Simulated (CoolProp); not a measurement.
A single-stage vapour-compression cycle with the fluid: evaporating at 271.15 K (dew point), condensing at 303.15 K (bubble point), superheat 8 K, subcooling 2 K, compressor efficiency 0.9, no pressure losses. The same conditions are run with several fluids, on thermodynamics alone (safety and materials aside).

Values from CoolProp's reference Helmholtz-energy equation of state of each fluid (hydrogen chloride: Thol 2018; 1-butene: Lemmon 2005; ammonia: Gao 2020; isobutane: Bücker 2006; trans-2-butene: Lemmon 2005; chloromethane (R40): Thol 2014).

```json
[
 {"fluid": "hydrogen chloride", "cooling COP": "5.53", "pressure ratio": "2.15", "discharge temperature (K)": "349.7", "refrigerating effect (kJ/kg)": "262", "volumetric capacity (kJ/m³)": "[?]"},
 {"fluid": "1-butene", "cooling COP": "6.86", "pressure ratio": "2.89", "discharge temperature (K)": "[?]", "refrigerating effect (kJ/kg)": "332", "volumetric capacity (kJ/m³)": "1000"},
 {"fluid": "ammonia", "cooling COP": "6.62", "pressure ratio": "2.93", "discharge temperature (K)": "363.5", "refrigerating effect (kJ/kg)": "1150", "volumetric capacity (kJ/m³)": "3560"},
 {"fluid": "isobutane", "cooling COP": "6.77", "pressure ratio": "2.77", "discharge temperature (K)": "310.8", "refrigerating effect (kJ/kg)": "298", "volumetric capacity (kJ/m³)": "1150"},
 {"fluid": "trans-2-butene", "cooling COP": "6.90", "pressure ratio": "3.02", "discharge temperature (K)": "[?]", "refrigerating effect (kJ/kg)": "352", "volumetric capacity (kJ/m³)": "799"},
 {"fluid": "chloromethane (R40)", "cooling COP": "6.74", "pressure ratio": "2.76", "discharge temperature (K)": "349.1", "refrigerating effect (kJ/kg)": "[?]", "volumetric capacity (kJ/m³)": "2020"}
]
```

Fill in the missing entries.


- hydrogen chloride, volumetric capacity (kJ/m³): 12900
- 1-butene, discharge temperature (K): 315.7
- trans-2-butene, discharge temperature (K): 315.9
- chloromethane (R40), refrigerating effect (kJ/kg): 364
